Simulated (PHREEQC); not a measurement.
Make-up at 25 °C: 0.016 mol/kgw CuSO4 and 0.00034 mol/kgw HBF4. Closed to the air; pH follows from the charge balance.

The numbers come from PHREEQC with the ion-association model, wateq4f.dat.

Task: Give the saturation index SI = log(IAP/K) of Chalcanthite (CuSO4:5H2O), Antlerite (Cu3(OH)4SO4), Tenorite (CuO), CuF2:2H2O (CuF2:2H2O), Cu(OH)2 (Cu(OH)2), before anything precipitates. Which could form?

Result: Chalcanthite -1.94; Antlerite -4.21; Tenorite -3.29; CuF2:2H2O -4.11; Cu(OH)2 -4.31. All of them are undersaturated. (pH 3.30.)

Real BF4- forms and hydrolyses slowly; the run takes it at equilibrium.

A positive SI says that a solid can form, not how fast.
